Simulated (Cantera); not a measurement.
An adiabatic, constant-pressure homogeneous reactor starts with 2.61 % C2H4, 14.8 % O2, 82.6 % N2, at 1623 K and 24000 Pa.

Model: GRI-Mech 3.0 (53 species, 325 reactions), integrated in Cantera. GRI-Mech 3.0 was tuned for natural gas; its chemistry of ethylene as a main component is partial and can be far from experiment.

Q: Predict: time of steepest temperature rise; temperature at 10.0 s; equilibrium temperature; x(O2) at 10.0 s; x(HO2) at 10.0 s; x(O) at 10.0 s; x(NO) at 10.0 s; x(H2O) at 10.0 s.

A: 
| Property | Result |
|---|---|
| time of steepest temperature rise | 0.131 ms |
| temperature at 10.0 s | 2380 K |
| equilibrium temperature | 2380 K |
| x(O2) at 10.0 s | 0.0641 (gas-phase equilibrium 0.0641) |
| x(HO2) at 10.0 s | 2.02e-6 (gas-phase equilibrium 2.02e-6) |
| x(O) at 10.0 s | 0.00404 (gas-phase equilibrium 0.00404) |
| x(NO) at 10.0 s | 0.0104 (gas-phase equilibrium 0.0104) |
| x(H2O) at 10.0 s | 0.0464 (gas-phase equilibrium 0.0464) |
